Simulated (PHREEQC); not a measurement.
Part of a PHREEQC output (ion-association model, phreeqc.dat) (species under 1e-09 mol/kgw left out):

```
Initial solution 1.

-----------------------------Solution composition------------------------------

	Elements           Molality       Moles

	F                 1.750e-02   1.750e-02
	K                 1.000e-02   1.000e-02
	P                 2.100e-02   2.100e-02

----------------------------Description of solution----------------------------

                                       pH  =   2.249      Charge balance
                                       pe  =   4.000
    Specific Conductance (µS/cm,   5°C)  = 1881
                        Density (g/cm³)  =   1.00171
                               Volume (L)  =   1.00108
                        Activity of water  =   0.999
                 Ionic strength (mol/kgw)  =   1.627e-02
                       Mass of water (kg)  =   1.000e+00
                 Total alkalinity (eq/kg)  =  -2.850e-02
                       Temperature (°C)  =   4.90
                  Electrical balance (eq)  =  -4.193e-13
 Percent error, 100*(Cat-|An|)/(Cat+|An|)  =  -0.00
                               Iterations  =  10
                                  Total H  = 1.110829e+02
                                  Total O  = 5.559022e+01

----------------------------Distribution of species----------------------------

                                               Log       Log       Log    mole V
   Species          Molality    Activity  Molality  Activity     Gamma  cm³/mol

   H+              6.271e-03   5.642e-03    -2.203    -2.249    -0.046      0.00
   H2O             5.551e+01   9.991e-01     1.744    -0.000     0.000     18.02
F             1.750e-02
   HF              1.449e-02   1.455e-02    -1.839    -1.837     0.002     11.23
   F-              2.758e-03   2.429e-03    -2.559    -2.615    -0.055     -1.86
   HF2-            1.244e-04   1.100e-04    -3.905    -3.959    -0.053     20.64
K             1.000e-02
   K+              1.000e-02   8.815e-03    -2.000    -2.055    -0.055      8.17
   KHPO4-          2.244e-09   1.993e-09    -8.649    -8.700    -0.051     40.08
P             2.100e-02
   H2PO4-          1.339e-02   1.189e-02    -1.873    -1.925    -0.051     33.70
   H3PO4           7.611e-03   7.640e-03    -2.119    -2.117     0.002     45.89
   HPO4-2          1.876e-07   1.160e-07    -6.727    -6.936    -0.209      7.31
   KHPO4-          2.244e-09   1.993e-09    -8.649    -8.700    -0.051     40.08

------------------------------Saturation indices-------------------------------

  Phase               SI** log IAP   log K(278 K,   1 atm)

  H2(g)           -12.52    -15.55   -3.03  H2
  H2O(g)           -2.06     -0.00    2.06  H2O
  O2(g)           -65.52    -68.23   -2.71  O2

**For a gas, SI = log10(fugacity). Fugacity = pressure * phi / 1 atm.
  For ideal gases, phi = 1.
```

**Question.** What share of the F does its main species hold, and what mean charge does dissolved F carry?

**Answer.** HF holds 83 % of the F; over all its species the charge per F is -0.16.

Precipitation was switched off in this run. Complexes and solids missing from the database can't appear. At this temperature some constants are extrapolated from 25 °C, and those without enthalpy data are left unchanged. Rows of some solids may be left out of the saturation table. The pe isn't typed and stays at its default of 4, so the indices of metals, sulfur and redox gases mean little. Solids whose constants lack an enthalpy keep their 25 °C log K in the table.
